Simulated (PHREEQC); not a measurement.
PHREEQC input (ion-association model, phreeqc.dat):

```
SOLUTION 1
  temp 20
  units mmol/kgw
  pH 7 charge
  Br 5.6
END
```

Output (species under 1e-12 mol/kgw left out):

```
Initial solution 1.

-----------------------------Solution composition------------------------------

	Elements           Molality       Moles

	Br                5.600e-03   5.600e-03

----------------------------Description of solution----------------------------

                                       pH  =   2.283      Charge balance
                                       pe  =   4.000
    Specific Conductance (µS/cm,  20°C)  = 2003
                        Density (g/cm³)  =   0.99852
                               Volume (L)  =   1.00194
                        Activity of water  =   1.000
                 Ionic strength (mol/kgw)  =   5.600e-03
                       Mass of water (kg)  =   1.000e+00
                 Total alkalinity (eq/kg)  =  -5.600e-03
                       Temperature (°C)  =  20.00
                  Electrical balance (eq)  =   4.345e-16
 Percent error, 100*(Cat-|An|)/(Cat+|An|)  =   0.00
                               Iterations  =  10
                                  Total H  = 1.110180e+02
                                  Total O  = 5.550622e+01

----------------------------Distribution of species----------------------------

                                               Log       Log       Log    mole V
   Species          Molality    Activity  Molality  Activity     Gamma  cm³/mol

   H+              5.600e-03   5.214e-03    -2.252    -2.283    -0.031      0.00
   OH-             1.422e-12   1.313e-12   -11.847   -11.882    -0.035     -4.29
   H2O             5.551e+01   9.998e-01     1.744    -0.000     0.000     18.05
Br            5.600e-03
   Br-             5.600e-03   5.163e-03    -2.252    -2.287    -0.035     24.34

------------------------------Saturation indices-------------------------------

  Phase               SI** log IAP   log K(293 K,   1 atm)

  H2(g)           -12.61    -15.69   -3.09  H2
  H2O(g)           -1.63     -0.00    1.63  H2O
  O2(g)           -59.78    -62.63   -2.85  O2

**For a gas, SI = log10(fugacity). Fugacity = pressure * phi / 1 atm.
  For ideal gases, phi = 1.
```

No solid was allowed to form. Complexes and solids missing from the database can't appear. Rows of some solids may be left out of the saturation table. The pe isn't typed and stays at its default of 4, so the indices of metals, sulfur and redox gases mean little.
